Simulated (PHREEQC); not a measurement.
Copper plating or etch bath (model solution)

Solution (20 °C): 0.00019 mol/kgw CuSO4, 3.5e-05 mol/kgw HCl and 0.023 mol/kgw KCl. Closed to the air; pH follows from the charge balance.

The numbers come from PHREEQC with the ion-association model, wateq4f.dat.

Q: Give the saturation index SI = log(IAP/K) of Tenorite (CuO), Chalcanthite (CuSO4:5H2O), Atacamite (Cu2(OH)3Cl), before anything precipitates. Which could form?

A: Tenorite -2.76; Chalcanthite -5.33; Atacamite -3.69. All of them are undersaturated. (pH 4.51.)

A positive SI says that a solid can form, not how fast.
